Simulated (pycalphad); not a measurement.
Source of the numbers: pycalphad with the COST 507 light-alloy database (1999); pressure 1 atm. The database dates from 1999; later assessments differ in places, in temperatures and in the compounds included. The system is extrapolated from its subsystems; higher-order compounds may be missing. Diffusion is slow at the low end, where real alloys seldom reach equilibrium.

**Ti-0.2598V-2.477Si (wt.%): equilibrium cooling sequence**

```
T (K)              phases above             phases below
------  -----------------------  -----------------------
1867.4                   LIQUID          BCC_A2 + LIQUID
1635.0          BCC_A2 + LIQUID                   BCC_A2
1498.2                   BCC_A2          BCC_A2 + SI3TI5
1438.1          BCC_A2 + SI3TI5  BCC_A2 + SI3TI5 + SITI3
1438.0  BCC_A2 + SI3TI5 + SITI3           BCC_A2 + SITI3
1134.0           BCC_A2 + SITI3  BCC_A2 + HCP_A3 + SITI3
1107.8  BCC_A2 + HCP_A3 + SITI3           HCP_A3 + SITI3
526.2            HCP_A3 + SITI3  BCC_A2 + HCP_A3 + SITI3
```

Changes were sought between steps of 50 K, so a narrower field can be missed.

Database names, with the compositions (at.%) that they take in these runs: SI3TI5: Ti 64 Si 36; SITI3: Ti 75 Si 25. BCC_A2 is bcc; HCP_A3 is hcp.
